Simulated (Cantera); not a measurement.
What does this Cantera script print?

```python
import numpy as np
import cantera as ct

gas_names = """
    N2O NO N CrO3 N2 NO2
""".split()
cond_names = """
    Cr2O3(s) Cr2O3(L) Cr2N(s) CrN(s)
""".split()


# ... load() reads the species with a 1 bar reference pressure and builds the phases ...
species = {s.name: s for s in load("nasa_gas.yaml", gas_names) + load("nasa_condensed.yaml", cond_names)}
# Each term lists the table entries of one substance; the one whose range holds T is used.
reactions = {
    '4 N2O(g) + Cr2O3 = 7 NO(g) + Cr2N':
        [(-4, ['N2O']), (-1, ['Cr2O3(s)', 'Cr2O3(L)']), (7, ['NO']), (1, ['Cr2N(s)'])],
    '8 N(g) + Cr2O3 = 3 N2O(g) + 2 CrN':
        [(-8, ['N']), (-1, ['Cr2O3(s)', 'Cr2O3(L)']), (3, ['N2O']), (2, ['CrN(s)'])],
    '2 Cr2N + 12 NO(g) = 4 CrO3(g) + 7 N2(g)':
        [(-2, ['Cr2N(s)']), (-12, ['NO']), (4, ['CrO3']), (7, ['N2'])],
    'Cr2N + 2 NO(g) = NO2(g) + 2 CrN':
        [(-1, ['Cr2N(s)']), (-2, ['NO']), (1, ['NO2']), (2, ['CrN(s)'])],
}


def pick(names, T):
    return next(species[n] for n in names if species[n].thermo.min_temp <= T <= species[n].thermo.max_temp)


results = []
for label, terms in reactions.items():
    print(label)
    print("     T/K   dH/kJ  dS/(J/K)   dG/kJ   log10 K")
    for T in [900, 1000, 1100, 1200, 1300, 1400, 1500]:
        used = [(nu, pick(names, T)) for nu, names in terms]
        dH = sum(nu * s.thermo.h(T) for nu, s in used) / 1e6
        dS = sum(nu * s.thermo.s(T) for nu, s in used) / 1e3
        dG = dH - T * dS / 1e3
        logK = -dG * 1e6 / (ct.gas_constant * T * np.log(10))
        results.append((label, T, dH, dS, dG, logK, [s.name for _, s in used]))
        print(f"{T:8g} {dH:8.1f} {dS:8.1f} {dG:8.1f} {logK:8.2f}")
```

It prints:

```
4 N2O(g) + Cr2O3 = 7 NO(g) + Cr2N
     T/K   dH/kJ  dS/(J/K)   dG/kJ   log10 K
     900   1314.4    568.9    802.4   -46.57
    1000   1312.5    566.8    745.6   -38.95
    1100   1310.6    565.0    689.0   -32.72
    1200   1308.8    563.4    632.6   -27.54
    1300   1307.1    562.1    576.3   -23.16
    1400   1305.5    560.9    520.2   -19.41
    1500   1304.0    559.9    464.2   -16.16
8 N(g) + Cr2O3 = 3 N2O(g) + 2 CrN
     T/K   dH/kJ  dS/(J/K)   dG/kJ   log10 K
     900  -2661.4   -622.1  -2101.4   121.96
    1000  -2663.7   -624.6  -2039.1   106.51
    1100  -2665.7   -626.5  -1976.5    93.86
    1200  -2667.4   -628.0  -1913.8    83.30
    1300  -2668.9   -629.2  -1850.9    74.37
    1400  -2670.1   -630.1  -1788.0    66.71
    1500  -2671.2   -630.8  -1724.9    60.07
2 Cr2N + 12 NO(g) = 4 CrO3(g) + 7 N2(g)
     T/K   dH/kJ  dS/(J/K)   dG/kJ   log10 K
     900  -2039.2   -298.1  -1770.9   102.78
    1000  -2043.4   -302.6  -1740.9    90.93
    1100  -2048.2   -307.1  -1710.4    81.22
    1200  -2053.4   -311.6  -1679.5    73.10
    1300  -2059.0   -316.1  -1648.1    66.22
    1400  -2065.2   -320.7  -1616.2    60.30
    1500  -2071.9   -325.3  -1583.9    55.16
Cr2N + 2 NO(g) = NO2(g) + 2 CrN
     T/K   dH/kJ  dS/(J/K)   dG/kJ   log10 K
     900   -254.4   -165.5   -105.4     6.12
    1000   -254.3   -165.4    -88.9     4.64
    1100   -254.3   -165.4    -72.3     3.43
    1200   -254.4   -165.6    -55.8     2.43
    1300   -254.8   -165.8    -39.2     1.58
    1400   -255.2   -166.1    -22.6     0.84
    1500   -255.8   -166.6     -6.0     0.21
```

Cantera with NASA thermochemical tables; ideal gases at 1 bar, condensed phases pure. Condensed species are held in their standard states even where they would react or evaporate.
